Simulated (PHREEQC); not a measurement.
Part of a PHREEQC output (ion-association model, wateq4f.dat) (species under 1e-09 mol/kgw left out):

```
Initial solution 1.

-----------------------------Solution composition------------------------------

	Elements           Molality       Moles

	Al                1.170e-04   1.170e-04
	Ca                1.670e-02   1.670e-02
	Cl                1.010e-02   1.010e-02
	K                 2.430e-02   2.430e-02
	Mg                1.740e-03   1.740e-03
	Na                1.030e-02   1.030e-02
	S(6)              2.960e-02   2.960e-02

----------------------------Description of solution----------------------------

                                       pH  =   3.690
                                       pe  =  12.600
                        Activity of water  =   0.999
                 Ionic strength (mol/kgw)  =   8.576e-02
                       Mass of water (kg)  =   1.000e+00
                 Total alkalinity (eq/kg)  =  -4.566e-04
                       Temperature (°C)  =  25.00
                  Electrical balance (eq)  =   2.988e-03
 Percent error, 100*(Cat-|An|)/(Cat+|An|)  =   2.76
                               Iterations  =   8
                                  Total H  = 1.110129e+02
                                  Total O  = 5.562462e+01

----------------------------Distribution of species----------------------------

                                               Log       Log       Log    mole V
   Species          Molality    Activity  Molality  Activity     Gamma  cm³/mol

   H+              2.455e-04   2.042e-04    -3.610    -3.690    -0.080      0.00
   H2O             5.551e+01   9.986e-01     1.744    -0.001     0.000     18.07
Al            1.170e-04
   AlSO4+          8.240e-05   6.481e-05    -4.084    -4.188    -0.104     (0)
   Al(SO4)2-       2.079e-05   1.635e-05    -4.682    -4.786    -0.104     (0)
   Al+3            1.350e-05   2.569e-06    -4.870    -5.590    -0.720     (0)
   AlOH+2          3.086e-07   1.248e-07    -6.511    -6.904    -0.393     (0)
   Al(OH)2+        5.999e-09   4.784e-09    -8.222    -8.320    -0.098     (0)
   AlHSO4+2        3.014e-09   1.173e-09    -8.521    -8.931    -0.410     (0)
Ca            1.670e-02
   Ca+2            1.020e-02   4.161e-03    -1.992    -2.381    -0.389     (0)
   CaSO4           6.494e-03   6.624e-03    -2.187    -2.179     0.009     (0)
   CaHSO4+         1.003e-05   7.923e-06    -4.999    -5.101    -0.102     (0)
Cl            1.010e-02
   Cl-             1.010e-02   7.832e-03    -1.996    -2.106    -0.110     (0)
K             2.430e-02
   K+              2.304e-02   1.787e-02    -1.637    -1.748    -0.110     (0)
   KSO4-           1.256e-03   1.002e-03    -2.901    -2.999    -0.098     (0)
Mg            1.740e-03
   Mg+2            9.798e-04   4.145e-04    -3.009    -3.382    -0.374     (0)
   MgSO4           7.602e-04   7.754e-04    -3.119    -3.110     0.009     (0)
Na            1.030e-02
   Na+             9.907e-03   7.843e-03    -2.004    -2.105    -0.101     (0)
   NaSO4-          3.933e-04   3.137e-04    -3.405    -3.504    -0.098     (0)
S(6)          2.960e-02
   SO4-2           2.036e-02   7.979e-03    -1.691    -2.098    -0.407     (0)
   CaSO4           6.494e-03   6.624e-03    -2.187    -2.179     0.009     (0)
   KSO4-           1.256e-03   1.002e-03    -2.901    -2.999    -0.098     (0)
   MgSO4           7.602e-04   7.754e-04    -3.119    -3.110     0.009     (0)
   NaSO4-          3.933e-04   3.137e-04    -3.405    -3.504    -0.098     (0)
   HSO4-           2.014e-04   1.584e-04    -3.696    -3.800    -0.104     (0)
   AlSO4+          8.240e-05   6.481e-05    -4.084    -4.188    -0.104     (0)
   Al(SO4)2-       2.079e-05   1.635e-05    -4.682    -4.786    -0.104     (0)
   CaHSO4+         1.003e-05   7.923e-06    -4.999    -5.101    -0.102     (0)
   AlHSO4+2        3.014e-09   1.173e-09    -8.521    -8.931    -0.410     (0)

------------------------------Saturation indices-------------------------------

  Phase               SI** log IAP   log K(298 K,   1 atm)

  Al(OH)3(a)       -5.32      5.48   10.80  Al(OH)3
  AlumK            -6.37    -11.54   -5.17  KAl(SO4)2:12H2O
  Alunite           0.82     -0.58   -1.40  KAl3(SO4)2(OH)6
  Basaluminite    -10.27     12.43   22.70  Al4(OH)10SO4
  Boehmite         -3.11      5.48    8.58  AlOOH
  Brucite         -12.84      4.00   16.84  Mg(OH)2
  Diaspore         -1.40      5.48    6.88  AlOOH
  Epsomite         -3.34     -5.48   -2.14  MgSO4:7H2O
  Gibbsite         -2.63      5.48    8.11  Al(OH)3
  Gypsum            0.10     -4.48   -4.58  CaSO4:2H2O
  H2(g)           -32.58    -35.73   -3.15  H2
  H2O(g)           -1.51     -0.00    1.51  H2O
  Halite           -5.79     -4.21    1.58  NaCl
  Jurbanite        -0.77     -4.00   -3.23  AlOHSO4
  Mirabilite       -5.20     -6.32   -1.11  Na2SO4:10H2O
  O2(g)           -18.03    -20.92   -2.89  O2
  Portlandite     -17.80      5.00   22.80  Ca(OH)2
  Thenardite       -6.13     -6.31   -0.18  Na2SO4

**For a gas, SI = log10(fugacity). Fugacity = pressure * phi / 1 atm.
  For ideal gases, phi = 1.
```

### Question
What share of the Ca does its main species hold, and what mean charge does dissolved Ca carry?

### Answer
Ca+2 holds 61 % of the Ca; over all its species the charge per Ca is 1.22.

Precipitation was switched off in this run. The solution is supersaturated, for example in Gypsum, so a real one may precipitate; this is no full list. Rows of some solids may be left out of the saturation table.
